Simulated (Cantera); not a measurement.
A freely propagating, adiabatic, planar premixed flame of CO : H2 : CH4 : O2 : N2 = 1 : 0.09 : 0.068 : 0.681 : 2.93 (molar parts), equivalence ratio 1.0, unburnt at 550 K and 101000 Pa; mixture-averaged transport, grid criteria slope 0.08 and curve 0.16, no radiation.

Computed with Cantera and GRI-Mech 3.0 (53 species, 325 reactions). Burning velocities carry a grid error of a few per cent, more on coarse grids.

x: mole fraction of selected species; z is measured from the peak of heat release.

| z (mm) | T (K) | u (m/s) | x CO | x H2 | x CH4 | x H2O2 | x O | x CH2O |
|---|---|---|---|---|---|---|---|---|
| -1.72 | 550 | 1.40 | 0.210 | 0.0189 | 0.0143 | <1e-8 | <1e-8 | <1e-8 |
| -1.15 | 550 | 1.40 | 0.210 | 0.0188 | 0.0143 | <1e-8 | <1e-8 | <1e-8 |
| -0.859 | 550 | 1.40 | 0.210 | 0.0187 | 0.0143 | 1.10e-8 | <1e-8 | <1e-8 |
| -0.573 | 550 | 1.40 | 0.210 | 0.0184 | 0.0143 | 2.20e-7 | 1.19e-8 | ___ |
| -0.286 | 583 | 1.48 | 0.209 | 0.0167 | 0.0140 | 1.58e-5 | 2.55e-6 | ___ |
| -0.143 | 812 | 2.06 | 0.201 | 0.0143 | 0.0115 | 2.21e-5 | 0.000162 | ___ |
| 0 | 1244 | 3.12 | 0.176 | 0.00964 | 0.00297 | 3.71e-6 | 0.00322 | ___ |
| 0.143 | 1501 | 3.71 | 0.138 | 0.00486 | 5.89e-5 | 9.86e-7 | 0.0103 | ___ |
| 0.286 | 1640 | 3.99 | 0.110 | 0.00414 | 3.52e-7 | 5.50e-7 | 0.0127 | ___ |
| 0.573 | 1794 | 4.31 | 0.0864 | 0.00443 | <1e-8 | 2.91e-7 | 0.0117 | <1e-8 |
| 1.15 | 1940 | 4.61 | 0.0761 | 0.00403 | <1e-8 | 1.57e-7 | 0.00868 | <1e-8 |
| 2.29 | 2072 | 4.88 | 0.0669 | 0.00328 | <1e-8 | 8.99e-8 | 0.00574 | <1e-8 |
| 4.58 | 2184 | 5.10 | 0.0567 | 0.00257 | <1e-8 | 5.71e-8 | 0.00364 | <1e-8 |

**Question.** What belongs in the gaps?

**Answer.** 
- -0.573, x CH2O: 7.62e-8
- -0.286, x CH2O: 1.17e-5
- -0.143, x CH2O: 6.65e-5
- 0, x CH2O: 0.000124
- 0.143, x CH2O: 5.92e-6
- 0.286, x CH2O: 4.82e-8
